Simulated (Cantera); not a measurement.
Mixture: C₂H₄ : O₂ : N₂ = 1 : 1.43 : 8.71 (molar parts), at 2480 Torr, adiabatic and at constant pressure. Ignition delay is the time to a rise of 400 K.

Detailed kinetics in Cantera: GRI-Mech 3.0 (53 species, 325 reactions). GRI-Mech 3.0 was tuned for natural gas; its chemistry of ethylene as a main component is partial and can be far from experiment.

### Question
What does this change do: 0.056 parts H2 added?

### Answer
| quantity | before | after |
|---|---|---|
| delay at 1050 K | 65.2 ms | 13.5 ms |
| delay at 1125 K | 7.79 ms | 2.90 ms |
| delay at 1200 K | 0.871 ms | 0.464 ms |
| delay at 1275 K | 0.142 ms | 92.6 µs |
| delay at 1350 K | 40.3 µs | 31.9 µs |
| delay at 1425 K | 20.0 µs | 17.4 µs |
